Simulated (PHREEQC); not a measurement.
PHREEQC input (Pitzer model, pitzer.dat):

```
SOLUTION 1
  temp 65
  units mol/kgw
  pH 7 charge
  Cl 0.2
  Mg 0.10092
  C(4) 2.7e-05
  S(6) 0.00092
END
```

Output (species under 1e-08 mol/kgw left out):

```
Initial solution 1.

-----------------------------Solution composition------------------------------

	Elements           Molality       Moles

	C(4)              2.700e-05   2.700e-05
	Cl                2.000e-01   2.000e-01
	Mg                1.009e-01   1.009e-01
	S(6)              9.200e-04   9.200e-04

----------------------------Description of solution----------------------------

                                       pH  =   5.412      Charge balance
                                       pe  =   4.000
    Specific Conductance (µS/cm,  65°C)  = 35441
                        Density (g/cm³)  =   0.98852
                               Volume (L)  =   1.02136
                        Activity of water  =   0.995
                 Ionic strength (mol/kgw)  =   3.037e-01
                       Mass of water (kg)  =   1.000e+00
                 Total alkalinity (eq/kg)  =  -2.259e-17
                       Total CO2 (mol/kg)  =   2.700e-05
                       Temperature (°C)  =  65.00
                  Electrical balance (eq)  =  -1.392e-12
 Percent error, 100*(Cat-|An|)/(Cat+|An|)  =  -0.00
                               Iterations  =  14
                         Gamma iterations  =   4
                      Osmotic coefficient  =   0.84567
                         Density of water  =   0.98054
                                  Total H  = 1.110124e+02
                                  Total O  = 5.550996e+01

----------------------------Distribution of species----------------------------

                                                    MacInnes  MacInnes
                                MacInnes       Log       Log       Log    mole V
   Species          Molality    Activity  Molality  Activity     Gamma  cm³/mol

   H+              5.222e-06   3.869e-06    -5.282    -5.412    -0.130      0.00
   OH-             6.305e-08   3.234e-08    -7.200    -7.490    -0.290     -3.03
   H2O             5.551e+01   9.954e-01     1.744    -0.002     0.000     18.37
C(4)          2.700e-05
   CO2             2.197e-05   2.275e-05    -4.658    -4.643     0.015     36.47
   HCO3-           5.031e-06   3.020e-06    -5.298    -5.520    -0.222     26.87
Cl            2.000e-01
   Cl-             2.000e-01   1.350e-01    -0.699    -0.870    -0.171     18.60
Mg            1.009e-01
   Mg+2            1.009e-01   2.714e-02    -0.996    -1.566    -0.570    -21.96
   MgOH+           2.751e-07   2.354e-07    -6.560    -6.628    -0.068     (0)
S(6)          9.200e-04
   SO4-2           9.198e-04   8.729e-05    -3.036    -4.059    -1.023     17.87
   HSO4-           1.533e-07   1.047e-07    -6.815    -6.980    -0.165     42.06

------------------------------Saturation indices-------------------------------

  Phase               SI** log IAP   log K(338 K,   1 atm)

  Bischofite       -7.42     -3.32    4.10  MgCl2:6H2O
  Brucite          -6.09    -16.55  -10.46  Mg(OH)2
  CO2(g)           -2.83     -4.64   -1.82  CO2
  Epsomite         -4.01     -5.64   -1.63  MgSO4:7H2O
  H2O(g)           -0.61     -0.00    0.61  H2O
  Hexahydrite      -3.96     -5.64   -1.68  MgSO4:6H2O
  Kieserite        -4.51     -5.63   -1.12  MgSO4:H2O
  Leonhardite      -4.75     -5.63   -0.89  MgSO4:4H2O
  Magnesite        -3.86    -11.82   -7.96  MgCO3
  MgCl2_2H2O      -14.93     -3.31   11.62  MgCl2:2H2O
  MgCl2_4H2O       -9.49     -3.31    6.17  MgCl2:4H2O
  Pentahydrite     -4.35     -5.64   -1.28  MgSO4:5H2O

**For a gas, SI = log10(fugacity). Fugacity = pressure * phi / 1 atm.
  For ideal gases, phi = 1.
```

Precipitation was switched off in this run. At this temperature some constants are extrapolated from 25 °C, and those without enthalpy data are left unchanged. Rows of some solids may be left out of the saturation table. The pe isn't typed and stays at its default of 4, so the indices of metals, sulfur and redox gases mean little. Solids whose constants lack an enthalpy keep their 25 °C log K in the table.
